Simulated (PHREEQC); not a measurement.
A made-up water analysis in mmol/kgw, 55 °C, pH 7.46: Na 506; K 21.9; Ca 39.2; Mg 24.2; Cl 632; S(6) 25.3; Alkalinity (meq/kgw) 0.0239; Li 16.1; Br 0.176; Ba 0.02; Sr 0.0753.

Valence states are taken as typed.

Computed with PHREEQC (Pitzer model, pitzer.dat).

This is a speciation only: nothing precipitates in the calculation.

Predict the activity of water.

activity of water 0.979.

In which forms is C present?

HCO3- 94 %, CO2 3.4 %, CO3-2 1.5 %, MgCO3 0.8 % of the C.

Saturation is exceeded, for instance for Barite; the values hold only as long as no solid forms. Constants without temperature data keep their 25 °C values here.
